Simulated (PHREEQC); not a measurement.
Part of a PHREEQC output (ion-association model, phreeqc.dat) (species under 1e-09 mol/kgw left out):

```
Initial solution 1.

-----------------------------Solution composition------------------------------

	Elements           Molality       Moles

	Ba                2.000e-05   2.000e-05
	Ca                5.970e-03   5.970e-03
	Cl                7.370e-03   7.370e-03
	Cu(2)             1.600e-05   1.600e-05
	Fe(3)             1.760e-05   1.760e-05
	K                 1.440e-03   1.440e-03
	Mg                3.990e-03   3.990e-03
	Na                9.870e-03   9.870e-03
	Pb                9.400e-05   9.400e-05
	S(6)              1.180e-02   1.180e-02
	Zn                4.550e-04   4.550e-04

----------------------------Description of solution----------------------------

                                       pH  =   3.800
                                       pe  =  12.100
    Specific Conductance (µS/cm,  25°C)  = 2774
                        Density (g/cm³)  =   0.99896
                               Volume (L)  =   1.00311
                        Activity of water  =   0.999
                 Ionic strength (mol/kgw)  =   4.120e-02
                       Mass of water (kg)  =   1.000e+00
                 Total alkalinity (eq/kg)  =  -2.765e-04
                       Temperature (°C)  =  25.00
                  Electrical balance (eq)  =   1.724e-03
 Percent error, 100*(Cat-|An|)/(Cat+|An|)  =   3.40
                               Iterations  =   5
                                  Total H  = 1.110127e+02
                                  Total O  = 5.555344e+01

----------------------------Distribution of species----------------------------

                                               Log       Log       Log    mole V
   Species          Molality    Activity  Molality  Activity     Gamma  cm³/mol

   H+              1.839e-04   1.585e-04    -3.735    -3.800    -0.065      0.00
   H2O             5.551e+01   9.994e-01     1.744    -0.000     0.000     18.07
Ba            2.000e-05
   Ba+2            1.015e-05   4.853e-06    -4.993    -5.314    -0.321    -12.25
   BaSO4           9.848e-06   9.941e-06    -5.007    -5.003     0.004     (0)
Ca            5.970e-03
   Ca+2            4.395e-03   2.184e-03    -2.357    -2.661    -0.304    -17.67
   CaSO4           1.573e-03   1.588e-03    -2.803    -2.799     0.004      7.50
   CaHSO4+         1.987e-06   1.654e-06    -5.702    -5.782    -0.080     (0)
Cl            7.370e-03
   Cl-             7.361e-03   6.085e-03    -2.133    -2.216    -0.083     18.23
   PbCl+           5.751e-06   4.786e-06    -5.240    -5.320    -0.080      8.06
   ZnCl+           2.921e-06   2.420e-06    -5.534    -5.616    -0.082    -13.92
   CuCl+           1.121e-07   9.285e-08    -6.950    -7.032    -0.082      0.81
   PbCl2           4.573e-08   4.616e-08    -7.340    -7.336     0.004     34.97
   FeCl+2          2.673e-08   1.308e-08    -7.573    -7.884    -0.311     (0)
   ZnCl2           1.527e-08   1.542e-08    -7.816    -7.812     0.004    102.03
Cu(2)         1.600e-05
   Cu+2            1.120e-05   5.669e-06    -4.951    -5.247    -0.296    -26.16
   CuSO4           4.686e-06   4.731e-06    -5.329    -5.325     0.004     13.09
   CuCl+           1.121e-07   9.285e-08    -6.950    -7.032    -0.082      0.81
Fe(3)         1.760e-05
   Fe(OH)2+        7.207e-06   6.048e-06    -5.142    -5.218    -0.076     (0)
   FeOH+2          5.922e-06   2.897e-06    -5.228    -5.538    -0.311     (0)
   FeSO4+          3.813e-06   3.189e-06    -5.419    -5.496    -0.078     (0)
   Fe(SO4)2-       3.427e-07   2.852e-07    -6.465    -6.545    -0.080     (0)
   Fe+3            2.719e-07   7.115e-08    -6.566    -7.148    -0.582     (0)
   FeCl+2          2.673e-08   1.308e-08    -7.573    -7.884    -0.311     (0)
   Fe(OH)3         4.867e-09   4.913e-09    -8.313    -8.309     0.004     (0)
   Fe2(OH)2+4      4.264e-09   2.258e-10    -8.370    -9.646    -1.276     (0)
   FeHSO4+2        2.821e-09   1.353e-09    -8.550    -8.869    -0.319     (0)
K             1.440e-03
   K+              1.400e-03   1.156e-03    -2.854    -2.937    -0.083      9.15
   KSO4-           3.956e-05   3.320e-05    -4.403    -4.479    -0.076     34.27
Mg            3.990e-03
   Mg+2            2.693e-03   1.366e-03    -2.570    -2.864    -0.295    -21.36
   MgSO4           1.297e-03   1.309e-03    -2.887    -2.883     0.004      5.84
Na            9.870e-03
   Na+             9.673e-03   8.082e-03    -2.014    -2.092    -0.078     -1.24
   NaSO4-          1.973e-04   1.656e-04    -3.705    -3.781    -0.076     15.26
Pb            9.400e-05
   PbSO4           4.499e-05   4.541e-05    -4.347    -4.343     0.004     (0)
   Pb+2            4.118e-05   1.976e-05    -4.385    -4.704    -0.319    -15.07
   PbCl+           5.751e-06   4.786e-06    -5.240    -5.320    -0.080      8.06
   Pb(SO4)2-2      2.031e-06   9.742e-07    -5.692    -6.011    -0.319     (0)
   PbCl2           4.573e-08   4.616e-08    -7.340    -7.336     0.004     34.97
   PbOH+           2.919e-09   2.429e-09    -8.535    -8.615    -0.080     (0)
S(6)          1.180e-02
   SO4-2           8.388e-03   4.088e-03    -2.076    -2.389    -0.312     15.16
   CaSO4           1.573e-03   1.588e-03    -2.803    -2.799     0.004      7.50
   MgSO4           1.297e-03   1.309e-03    -2.887    -2.883     0.004      5.84
   NaSO4-          1.973e-04   1.656e-04    -3.705    -3.781    -0.076     15.26
   ZnSO4           1.402e-04   1.416e-04    -3.853    -3.849     0.004     21.71
   HSO4-           7.568e-05   6.299e-05    -4.121    -4.201    -0.080     40.44
   PbSO4           4.499e-05   4.541e-05    -4.347    -4.343     0.004     (0)
   KSO4-           3.956e-05   3.320e-05    -4.403    -4.479    -0.076     34.27
   BaSO4           9.848e-06   9.941e-06    -5.007    -5.003     0.004     (0)
   Zn(SO4)2-2      9.805e-06   4.704e-06    -5.009    -5.328    -0.319    -12.19
   CuSO4           4.686e-06   4.731e-06    -5.329    -5.325     0.004     13.09
   FeSO4+          3.813e-06   3.189e-06    -5.419    -5.496    -0.078     (0)
   Pb(SO4)2-2      2.031e-06   9.742e-07    -5.692    -6.011    -0.319     (0)
   CaHSO4+         1.987e-06   1.654e-06    -5.702    -5.782    -0.080     (0)
   Fe(SO4)2-       3.427e-07   2.852e-07    -6.465    -6.545    -0.080     (0)
   FeHSO4+2        2.821e-09   1.353e-09    -8.550    -8.869    -0.319     (0)
Zn            4.550e-04
   Zn+2            3.020e-04   1.477e-04    -3.520    -3.831    -0.311    -24.90
   ZnSO4           1.402e-04   1.416e-04    -3.853    -3.849     0.004     21.71
   Zn(SO4)2-2      9.805e-06   4.704e-06    -5.009    -5.328    -0.319    -12.19
   ZnCl+           2.921e-06   2.420e-06    -5.534    -5.616    -0.082    -13.92
   ZnCl2           1.527e-08   1.542e-08    -7.816    -7.812     0.004    102.03
   ZnOH+           1.227e-09   1.021e-09    -8.911    -8.991    -0.080     (0)

------------------------------Saturation indices-------------------------------

  Phase               SI** log IAP   log K(298 K,   1 atm)

  Anglesite         0.70     -7.09   -7.79  PbSO4
  Barite            2.14     -7.70   -9.84  BaSO4
  Fe(OH)3(a)       -0.64      4.25    4.89  Fe(OH)3
  Goethite          5.25      4.25   -1.00  FeOOH
  Gypsum           -0.47     -5.05   -4.58  CaSO4:2H2O
  H2(g)           -31.85    -34.95   -3.10  H2
  H2O(g)           -1.50     -0.00    1.50  H2O
  Halite           -5.88     -4.31    1.57  NaCl
  Hematite         12.51      8.50   -4.01  Fe2O3
  Jarosite-K        2.85     -6.36   -9.21  KFe3(SO4)2(OH)6
  O2(g)           -19.59    -22.48   -2.89  O2
  Pb(OH)2          -5.25      2.90    8.15  Pb(OH)2
  Sylvite          -6.05     -5.15    0.90  KCl
  Zn(OH)2(e)       -7.73      3.77   11.50  Zn(OH)2

**For a gas, SI = log10(fugacity). Fugacity = pressure * phi / 1 atm.
  For ideal gases, phi = 1.
```

Problem. What share of the Fe does its main species hold, and what mean charge does dissolved Fe carry?

Solution. Fe(OH)2+ holds 41 % of the Fe; over all its species the charge per Fe is 1.33.

Precipitation was switched off in this run. The solution is supersaturated, for example in Barite, Anglesite, so a real one may precipitate; this is no full list. Complexes and solids missing from the database can't appear. Rows of some solids may be left out of the saturation table.
